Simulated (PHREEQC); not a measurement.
0.014 g of hydrous ferric oxide (600 m²/g; 0.2 weak and 0.005 strong sites per Fe, Dzombak-Morel constants, diffuse double layer) in 1 kg of water with 0.3 mol/kgw of an inert sodium salt and 5e-08 mol/kgw NaAsO2, at 25 °C; the pH is set by adding NaOH or the inert anion's acid. The system is closed to oxygen. The system is closed to CO2. Nothing may precipitate in this run.

The series has 17 steps of pH, from 3 to 9.

Model: ion-association model, wateq4f.dat, run in PHREEQC.

Problem. Near which pH is half of the As sorbed, and on which side is more sorbed?

Solution. Near pH 4.4, with more sorbed at higher pH.

The oxide is taken as insoluble; below pH 4 it would dissolve.
